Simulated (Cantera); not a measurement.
What does this Cantera script print?

```python
import numpy as np
import cantera as ct

gas = ct.Solution("gri30.yaml")


def delay(T, t_max=10):
    gas.TPX = T, 1500000, {'C2H4': 1, 'O2': 2.31, 'N2': 8.68}
    reactor = ct.IdealGasConstPressureReactor(gas, clone=False)
    net = ct.ReactorNet([reactor])
    net.rtol, net.atol = 1e-8, 1e-16
    while net.time < t_max:
        t_old, T_old = net.time, reactor.T
        net.step()
        if reactor.T > T + 400:  # ignition: a rise of 400 K
            return t_old + (T + 400 - T_old) / (reactor.T - T_old) * (net.time - t_old)
    return np.nan


taus = []
for T in [1225, 1275, 1325, 1375, 1425, 1475, 1525]:
    taus.append(delay(T))
    print(f"T0 = {T:6g} K   tau = {taus[-1]:.4e} s")
```

Result:

```
T0 =   1225 K   tau = 5.6015e-04 s
T0 =   1275 K   tau = 1.8067e-04 s
T0 =   1325 K   tau = 6.4272e-05 s
T0 =   1375 K   tau = 2.5133e-05 s
T0 =   1425 K   tau = 1.1038e-05 s
T0 =   1475 K   tau = 5.8078e-06 s
T0 =   1525 K   tau = 3.6267e-06 s
```

Computed with Cantera and GRI-Mech 3.0 (53 species, 325 reactions). GRI-Mech 3.0 was tuned for natural gas; its chemistry of ethylene as a main component is partial and can be far from experiment. The pressure lies above the range GRI-Mech 3.0 was tuned for (to about 10 atm).
